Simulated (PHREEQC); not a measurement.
PHREEQC input (ion-association model, wateq4f.dat):

```
SOLUTION 1
  temp 25
  units mmol/kgw
  pH 7 charge
  S(6) 6.2
  Cl 46.8
  Al 14
  Mg 2.4
END
```

Output (species under 1e-10 mol/kgw left out):

```
Initial solution 1.

-----------------------------Solution composition------------------------------

	Elements           Molality       Moles

	Al                1.400e-02   1.400e-02
	Cl                4.680e-02   4.680e-02
	Mg                2.400e-03   2.400e-03
	S(6)              6.200e-03   6.200e-03

----------------------------Description of solution----------------------------

                                       pH  =   2.009      Charge balance
                                       pe  =   4.000
                        Activity of water  =   0.999
                 Ionic strength (mol/kgw)  =   8.353e-02
                       Mass of water (kg)  =   1.000e+00
                 Total alkalinity (eq/kg)  =  -1.240e-02
                       Temperature (°C)  =  25.00
                  Electrical balance (eq)  =   1.213e-10
 Percent error, 100*(Cat-|An|)/(Cat+|An|)  =   0.00
                               Iterations  =  10
                                  Total H  = 1.110248e+02
                                  Total O  = 5.553102e+01

----------------------------Distribution of species----------------------------

                                               Log       Log       Log    mole V
   Species          Molality    Activity  Molality  Activity     Gamma  cm³/mol

   H+              1.177e-02   9.800e-03    -1.929    -2.009    -0.079      0.00
   H2O             5.551e+01   9.987e-01     1.744    -0.001     0.000     18.07
Al            1.400e-02
   Al+3            9.926e-03   1.912e-03    -2.003    -2.719    -0.715     (0)
   AlSO4+          3.996e-03   3.150e-03    -2.398    -2.502    -0.103     (0)
   Al(SO4)2-       6.586e-05   5.192e-05    -4.181    -4.285    -0.103     (0)
   AlHSO4+2        6.977e-06   2.738e-06    -5.156    -5.563    -0.406     (0)
   AlOH+2          4.748e-06   1.935e-06    -5.324    -5.713    -0.390     (0)
   Al(OH)2+        1.934e-09   1.546e-09    -8.713    -8.811    -0.097     (0)
Cl            4.680e-02
   Cl-             4.680e-02   3.638e-02    -1.330    -1.439    -0.109     (0)
Mg            2.400e-03
   Mg+2            2.283e-03   9.726e-04    -2.641    -3.012    -0.371     (0)
   MgSO4           1.166e-04   1.188e-04    -3.933    -3.925     0.008     (0)
S(6)          6.200e-03
   AlSO4+          3.996e-03   3.150e-03    -2.398    -2.502    -0.103     (0)
   SO4-2           1.319e-03   5.212e-04    -2.880    -3.283    -0.403     (0)
   HSO4-           6.298e-04   4.965e-04    -3.201    -3.304    -0.103     (0)
   MgSO4           1.166e-04   1.188e-04    -3.933    -3.925     0.008     (0)
   Al(SO4)2-       6.586e-05   5.192e-05    -4.181    -4.285    -0.103     (0)
   AlHSO4+2        6.977e-06   2.738e-06    -5.156    -5.563    -0.406     (0)

------------------------------Saturation indices-------------------------------

  Phase               SI** log IAP   log K(298 K,   1 atm)

  Al(OH)3(a)       -7.49      3.31   10.80  Al(OH)3
  Basaluminite    -16.78      5.92   22.70  Al4(OH)10SO4
  Boehmite         -5.28      3.31    8.58  AlOOH
  Brucite         -15.84      1.00   16.84  Mg(OH)2
  Diaspore         -3.57      3.31    6.88  AlOOH
  Epsomite         -4.16     -6.30   -2.14  MgSO4:7H2O
  Gibbsite         -4.80      3.31    8.11  Al(OH)3
  H2(g)           -12.02    -15.17   -3.15  H2
  H2O(g)           -1.51     -0.00    1.51  H2O
  Jurbanite        -0.76     -3.99   -3.23  AlOHSO4
  O2(g)           -59.15    -62.05   -2.89  O2

**For a gas, SI = log10(fugacity). Fugacity = pressure * phi / 1 atm.
  For ideal gases, phi = 1.
```

No solid was allowed to form. Rows of some solids may be left out of the saturation table. The pe isn't typed and stays at its default of 4, so the indices of metals, sulfur and redox gases mean little.
